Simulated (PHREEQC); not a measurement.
Model water analysis in mmol/kgw, 25 °C, pH 3.93, pe 12.4:

```
constituent  mmol/kgw
-----------  --------
Na                 30
K                2.59
Ca               15.5
Mg                5.9
Cl               9.18
S(6)             32.9
Zn              0.076
Pb             0.0387
Cu(2)            2.17
Fe(3)            0.13
```

Valence states are taken as typed.

Computed with PHREEQC (ion-association model, phreeqc.dat).

### Question
Give the saturation index SI = log(IAP/K) of Sylvite (KCl), Jarosite-K (KFe3(SO4)2(OH)6), Pb(OH)2 (Pb(OH)2), Halite (NaCl), Anglesite (PbSO4), Hematite (Fe2O3), Fe(OH)3(a) (Fe(OH)3), before anything precipitates. Which could form?

### Answer
Sylvite -5.78; Jarosite-K +6.19; Pb(OH)2 -5.62; Halite -5.36; Anglesite +0.39; Hematite +14.44; Fe(OH)3(a) +0.32. Supersaturated: Jarosite-K, Anglesite, Hematite, Fe(OH)3(a). (pH 3.93.)
